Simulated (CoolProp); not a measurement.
A single-stage vapour-compression cycle with the fluid: evaporating at 239.15 K (dew point), condensing at 309.15 K (bubble point), superheat 5 K, subcooling 8 K, compressor efficiency 0.7, no pressure losses. The same conditions are run with several fluids, on thermodynamics alone (safety and materials aside).

Model: reference Helmholtz-energy equation of state of each fluid (C3F8 (R218): Lemmon 2006; R227EA: Lemmon 2016; CH3F (R41): Lemmon 2006; 1-butene: Lemmon 2005; R404A: Lemmon 2003), in CoolProp. Blends and air are pseudo-pure fits.

| fluid | cooling COP | pressure ratio | discharge temperature (K) | refrigerating effect (kJ/kg) | volumetric capacity (kJ/m³) |
|---|---|---|---|---|---|
| C3F8 (R218) | 1.29 | 10.1 | 309.2 | 41.5 | ? |
| R227EA | 1.62 | 14.2 | 314.0 | 73.7 | ? |
| CH3F (R41) | 1.51 | 6.89 | 413.0 | ? | 3630 |
| 1-butene | 1.92 | ? | 349.6 | 288 | ? |
| R404A | 1.64 | 9.72 | 341.2 | 110 | ? |

Question: Complete the blanks.

Answer: 
- C3F8 (R218), volumetric capacity (kJ/m³): 466
- R227EA, volumetric capacity (kJ/m³): 280
- CH3F (R41), refrigerating effect (kJ/kg): 263
- 1-butene, pressure ratio: 13.8
- 1-butene, volumetric capacity (kJ/m³): 241
- R404A, volumetric capacity (kJ/m³): 967

The compression ends wet for: C3F8 (R218).
